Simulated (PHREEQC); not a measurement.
PHREEQC input (ion-association model, phreeqc.dat):

```
SOLUTION_MASTER_SPECIES
  Tma  Tma+  0  Tma  74.145  # tetramethylammonium, taken as a free cation
SOLUTION_SPECIES
  Tma+ = Tma+
    -log_k 0
    -gamma 4.0 0
SOLUTION 1
  temp 65
  units mmol/kgw
  pH 7 charge
  F 50.012
  Tma 0.7
  Si 0.052
  N(-3) 0.104
END
```

Output (species under 1e-12 mol/kgw left out):

```
Initial solution 1.

-----------------------------Solution composition------------------------------

	Elements           Molality       Moles

	F                 5.001e-02   5.001e-02
	N(-3)             1.040e-04   1.040e-04
	Si                5.200e-05   5.200e-05
	Tma               7.000e-04   7.000e-04

----------------------------Description of solution----------------------------

                                       pH  =   2.427      Charge balance
                                       pe  =   4.000
    Specific Conductance (µS/cm,  65°C)  = 3173
                        Density (g/cm³)  =   0.98098
                               Volume (L)  =   1.02046
                        Activity of water  =   0.999
                 Ionic strength (mol/kgw)  =   4.880e-03
                       Mass of water (kg)  =   1.000e+00
                 Total alkalinity (eq/kg)  =  -4.921e-02
                       Temperature (°C)  =  65.00
                  Electrical balance (eq)  =  -2.501e-14
 Percent error, 100*(Cat-|An|)/(Cat+|An|)  =  -0.00
                               Iterations  =   9
                                  Total H  = 1.110618e+02
                                  Total O  = 5.550622e+01

----------------------------Distribution of species----------------------------

                                               Log       Log       Log    mole V
   Species          Molality    Activity  Molality  Activity     Gamma  cm³/mol

   H+              4.024e-03   3.740e-03    -2.395    -2.427    -0.032      0.00
   OH-             3.645e-11   3.358e-11   -10.438   -10.474    -0.036     -4.02
   H2O             5.551e+01   9.991e-01     1.744    -0.000     0.000     18.37
F             5.001e-02
   HF              4.421e-02   4.426e-02    -1.355    -1.354     0.000     13.65
   F-              3.955e-03   3.644e-03    -2.403    -2.438    -0.036     -1.93
   HF2-            7.686e-04   7.087e-04    -3.114    -3.150    -0.035     22.61
   SiF6-2          5.200e-05   3.784e-05    -4.284    -4.422    -0.138     42.93
N(-3)         1.040e-04
   NH4+            1.040e-04   9.563e-05    -3.983    -4.019    -0.036     18.22
   NH3             1.734e-10   1.736e-10    -9.761    -9.760     0.000     24.73
Si            5.200e-05
   SiF6-2          5.200e-05   3.784e-05    -4.284    -4.422    -0.138     42.93
   H4SiO4          1.397e-09   1.398e-09    -8.855    -8.854     0.000     49.88
Tma           7.000e-04
   Tma+            7.000e-04   6.454e-04    -3.155    -3.190    -0.035     (0)

------------------------------Saturation indices-------------------------------

  Phase               SI** log IAP   log K(338 K,   1 atm)

  Chalcedony       -5.71     -8.85   -3.14  SiO2
  H2(g)           -13.02    -16.16   -3.14  H2
  H2O(g)           -0.61     -0.00    0.61  H2O
  NH3(g)          -10.84     -9.76    1.08  NH3
  O2(g)           -45.61    -48.69   -3.08  O2
  Quartz           -5.39     -8.85   -3.46  SiO2
  SiO2(a)          -6.43     -8.85   -2.42  SiO2

**For a gas, SI = log10(fugacity). Fugacity = pressure * phi / 1 atm.
  For ideal gases, phi = 1.
```

Precipitation was switched off in this run. (CH3)4N+ isn't in the database: it is added as a free cation with an ion size of 4 Å. At this temperature some constants are extrapolated from 25 °C, and those without enthalpy data are left unchanged. SiF6-2 is the database's only silicon fluoride. Rows of some solids may be left out of the saturation table. The pe isn't typed and stays at its default of 4, so the indices of metals, sulfur and redox gases mean little. The printed conductance leaves out ions that have no diffusion coefficient in the database. Solids whose constants lack an enthalpy keep their 25 °C log K in the table.
